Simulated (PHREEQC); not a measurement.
Part of a PHREEQC output (ion-association model, wateq4f.dat) (species under 1e-09 mol/kgw left out):

```
Initial solution 1.

-----------------------------Solution composition------------------------------

	Elements           Molality       Moles

	F                 2.980e-02   2.980e-02
	Na                1.280e-02   1.280e-02
	P                 2.300e-02   2.300e-02
	S(6)              6.400e-03   6.400e-03
	Si                2.300e-03   2.300e-03

----------------------------Description of solution----------------------------

                                       pH  =   1.953      Charge balance
                                       pe  =   4.000
                        Activity of water  =   0.999
                 Ionic strength (mol/kgw)  =   3.150e-02
                       Mass of water (kg)  =   1.000e+00
                 Total alkalinity (eq/kg)  =  -5.280e-02
                       Temperature (°C)  =  25.00
                  Electrical balance (eq)  =   2.022e-14
 Percent error, 100*(Cat-|An|)/(Cat+|An|)  =   0.00
                               Iterations  =  11
                                  Total H  = 1.111020e+02
                                  Total O  = 5.562382e+01

----------------------------Distribution of species----------------------------

                                               Log       Log       Log    mole V
   Species          Molality    Activity  Molality  Activity     Gamma  cm³/mol

   H+              1.277e-02   1.114e-02    -1.894    -1.953    -0.059      0.00
   H2O             5.551e+01   9.988e-01     1.744    -0.001     0.000     18.07
F             2.980e-02
   HF              1.388e-02   1.398e-02    -1.858    -1.854     0.003     (0)
   SiF6-2          2.300e-03   1.206e-03    -2.638    -2.919    -0.280     (0)
   F-              9.954e-04   8.372e-04    -3.002    -3.077    -0.075     (0)
   H2F2            5.058e-04   5.095e-04    -3.296    -3.293     0.003     (0)
   HF2-            5.341e-05   4.492e-05    -4.272    -4.348    -0.075     (0)
   NaF             5.146e-06   5.183e-06    -5.289    -5.285     0.003     (0)
Na            1.280e-02
   Na+             1.267e-02   1.076e-02    -1.897    -1.968    -0.071     (0)
   NaSO4-          1.243e-04   1.061e-04    -3.905    -3.974    -0.069     (0)
   NaF             5.146e-06   5.183e-06    -5.289    -5.285     0.003     (0)
   NaHPO4-         1.126e-09   9.608e-10    -8.949    -9.017    -0.069     (0)
P             2.300e-02
   H3PO4           1.337e-02   1.347e-02    -1.874    -1.871     0.003     (0)
   H2PO4-          9.627e-03   8.215e-03    -2.017    -2.085    -0.069     (0)
   HPO4-2          8.735e-08   4.580e-08    -7.059    -7.339    -0.280     (0)
   NaHPO4-         1.126e-09   9.608e-10    -8.949    -9.017    -0.069     (0)
S(6)          6.400e-03
   SO4-2           3.763e-03   1.967e-03    -2.424    -2.706    -0.282     (0)
   HSO4-           2.513e-03   2.130e-03    -2.600    -2.672    -0.072     (0)
   NaSO4-          1.243e-04   1.061e-04    -3.905    -3.974    -0.069     (0)
Si            2.300e-03
   SiF6-2          2.300e-03   1.206e-03    -2.638    -2.919    -0.280     (0)
   H4SiO4          1.486e-07   1.497e-07    -6.828    -6.825     0.003     (0)

------------------------------Saturation indices-------------------------------

  Phase               SI** log IAP   log K(298 K,   1 atm)

  Chalcedony       -3.27     -6.82   -3.55  SiO2
  Cristobalite     -3.24     -6.82   -3.59  SiO2
  H2(g)           -11.91    -15.06   -3.15  H2
  H2O(g)           -1.51     -0.00    1.51  H2O
  Mirabilite       -5.53     -6.65   -1.11  Na2SO4:10H2O
  O2(g)           -59.38    -62.27   -2.89  O2
  Quartz           -2.84     -6.82   -3.98  SiO2
  Silicagel        -3.81     -6.82   -3.02  SiO2
  SiO2(a)          -4.11     -6.82   -2.71  SiO2
  Thenardite       -6.46     -6.64   -0.18  Na2SO4

**For a gas, SI = log10(fugacity). Fugacity = pressure * phi / 1 atm.
  For ideal gases, phi = 1.
```

Task: What share of the F does its main species hold, and what mean charge does dissolved F carry?

Result: HF holds 47 % of the F; over all its species the charge per F is -0.19.

No solid was allowed to form. H3PO4, which wateq4f.dat lacks, is added to it with the constant of phreeqc.dat. SiF6-2 is the database's only silicon fluoride. Rows of some solids may be left out of the saturation table. The pe isn't typed and stays at its default of 4, so the indices of metals, sulfur and redox gases mean little.
